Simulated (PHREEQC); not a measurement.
Part of a PHREEQC output (ion-association model, phreeqc.dat) (species under 1e-09 mol/kgw left out):

```
Initial solution 1.

-----------------------------Solution composition------------------------------

	Elements           Molality       Moles

	Cl                9.280e-03   9.280e-03
	Fe(3)             2.900e-03   2.900e-03
	Mg                1.800e-01   1.800e-01
	Na                5.800e-04   5.800e-04
	S(6)              1.811e-01   1.811e-01

----------------------------Description of solution----------------------------

                                       pH  =   3.159      Charge balance
                                       pe  =   4.000
    Specific Conductance (µS/cm,  25°C)  = 12583
                        Density (g/cm³)  =   1.02106
                               Volume (L)  =   1.00120
                        Activity of water  =   0.995
                 Ionic strength (mol/kgw)  =   3.211e-01
                       Mass of water (kg)  =   1.000e+00
                 Total alkalinity (eq/kg)  =  -8.000e-03
                       Temperature (°C)  =  25.00
                           Pressure (atm)  = 50.00
                  Electrical balance (eq)  =   0.000e+00
 Percent error, 100*(Cat-|An|)/(Cat+|An|)  =   0.00
                               Iterations  =  12
                                  Total H  = 1.110153e+02
                                  Total O  = 5.623096e+01

----------------------------Distribution of species----------------------------

                                               Log       Log       Log    mole V
   Species          Molality    Activity  Molality  Activity     Gamma  cm³/mol

   H+              8.895e-04   6.940e-04    -3.051    -3.159    -0.108      0.00
   H2O             5.551e+01   9.954e-01     1.744    -0.002     0.000     18.03
Cl            9.280e-03
   Cl-             9.275e-03   6.320e-03    -2.033    -2.199    -0.167     18.59
   FeCl+2          4.713e-06   1.191e-06    -5.327    -5.924    -0.597     (0)
   FeCl2+          4.922e-08   3.490e-08    -7.308    -7.457    -0.149     (0)
Fe(3)         2.900e-03
   FeSO4+          1.798e-03   1.275e-03    -2.745    -2.895    -0.149     (0)
   Fe(SO4)2-       7.356e-04   5.390e-04    -3.133    -3.268    -0.135     (0)
   FeOH+2          2.284e-04   5.773e-05    -3.641    -4.239    -0.597     (0)
   Fe+3            5.611e-05   6.012e-06    -4.251    -5.221    -0.970     (0)
   Fe(OH)2+        3.958e-05   2.842e-05    -4.403    -4.546    -0.144     (0)
   Fe2(OH)2+4      1.297e-05   8.969e-08    -4.887    -7.047    -2.160     (0)
   FeHSO4+2        8.214e-06   2.368e-06    -5.085    -5.626    -0.540     (0)
   FeCl+2          4.713e-06   1.191e-06    -5.327    -5.924    -0.597     (0)
   Fe3(OH)4+5      1.265e-06   5.326e-10    -5.898    -9.274    -3.376     (0)
   FeCl2+          4.922e-08   3.490e-08    -7.308    -7.457    -0.149     (0)
   Fe(OH)3         5.057e-09   5.445e-09    -8.296    -8.264     0.032     (0)
Mg            1.800e-01
   MgSO4           9.987e-02   1.075e-01    -1.001    -0.968     0.032      5.98
   Mg+2            8.013e-02   2.501e-02    -1.096    -1.602    -0.506    -20.36
Na            5.800e-04
   Na+             5.299e-04   3.860e-04    -3.276    -3.413    -0.138     -0.64
   NaSO4-          5.014e-05   3.601e-05    -4.300    -4.444    -0.144     18.38
S(6)          1.811e-01
   MgSO4           9.987e-02   1.075e-01    -1.001    -0.968     0.032      5.98
   SO4-2           7.627e-02   1.871e-02    -1.118    -1.728    -0.610     16.28
   FeSO4+          1.798e-03   1.275e-03    -2.745    -2.895    -0.149     (0)
   HSO4-           1.641e-03   1.202e-03    -2.785    -2.920    -0.135     40.64
   Fe(SO4)2-       7.356e-04   5.390e-04    -3.133    -3.268    -0.135     (0)
   NaSO4-          5.014e-05   3.601e-05    -4.300    -4.444    -0.144     18.38
   FeHSO4+2        8.214e-06   2.368e-06    -5.085    -5.626    -0.540     (0)

------------------------------Saturation indices-------------------------------

  Phase               SI** log IAP   log K(298 K,  50 atm)

  Fe(OH)3(a)       -0.59      4.25    4.84  Fe(OH)3
  Goethite          5.26      4.25   -1.01  FeOOH
  H2(g)           -14.37    -17.49   -3.13  H2
  H2O(g)           -1.49     -0.00    1.49  H2O
  Halite           -7.19     -5.61    1.58  NaCl
  Hematite         12.53      8.50   -4.03  Fe2O3
  O2(g)           -54.53    -57.44   -2.92  O2

**For a gas, SI = log10(fugacity). Fugacity = pressure * phi / 1 atm.
  For ideal gases, phi = 1.
```

Q: What share of the Fe does its main species hold, and what mean charge does dissolved Fe carry?

A: FeSO4+ holds 62 % of the Fe; over all its species the charge per Fe is 0.62.

No solid was allowed to form. Saturation is exceeded, for instance for Hematite (slow to form), Goethite (slow to form); the values hold only as long as no solid forms. Under pressure, the constants of complexes without a molar volume in the database are unreliable. Rows of some solids may be left out of the saturation table. The pe isn't typed and stays at its default of 4, so the indices of metals, sulfur and redox gases mean little. Solids without a molar volume get a wrong pressure term in the table.
